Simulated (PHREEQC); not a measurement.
0.14 g of hydrous ferric oxide (600 m²/g; 0.2 weak and 0.005 strong sites per Fe, Dzombak-Morel constants, diffuse double layer) in 1 kg of water with 0.005 mol/kgw of an inert sodium salt and 0.24 mmol/kgw MgCl2 and 0.089 mmol/kgw Na2SO4, at 25 °C; the pH is set by adding NaOH or the inert anion's acid. Oxygen alone is held at its pressure in air (log pO2 = -0.68). CO2 from the air is kept out. Nothing may precipitate in this run.

The series has 17 steps of pH, from 3 to 11.

Model: ion-association model, wateq4f.dat, run in PHREEQC.

Problem. Near which pH is half of the Mg sorbed, and on which side is more sorbed?

Solution. Near pH 9.0, with more sorbed at higher pH.

Problem. Near which pH is half of the S sorbed, and on which side is more sorbed?

Solution. Near pH 6.0, with more sorbed at lower pH.

Problem. At which pH does the surface charge pass through zero?

Solution. Near pH 10.7.

Along this series the solution becomes supersaturated in solids that the run did not let form, among them Brucite. The oxide is taken as insoluble; below pH 4 it would dissolve.
